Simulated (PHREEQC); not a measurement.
Solution (25 °C): 0.18 mmol/kgw CaSO4, 0.02 mmol/kgw Na2HPO4 and 7 mmol/kgw NaCl. Closed to the air; pH follows from the charge balance.

Computed with PHREEQC (ion-association model, phreeqc.dat).

Q: Give the saturation index SI = log(IAP/K) of Hydroxyapatite (Ca5(PO4)3OH), Halite (NaCl), Gypsum (CaSO4:2H2O), before anything precipitates. Which could form?

A: Hydroxyapatite +1.51; Halite -5.96; Gypsum -3.25. Supersaturated: Hydroxyapatite. (pH 8.10.)

A positive SI says that a solid can form, not how fast.
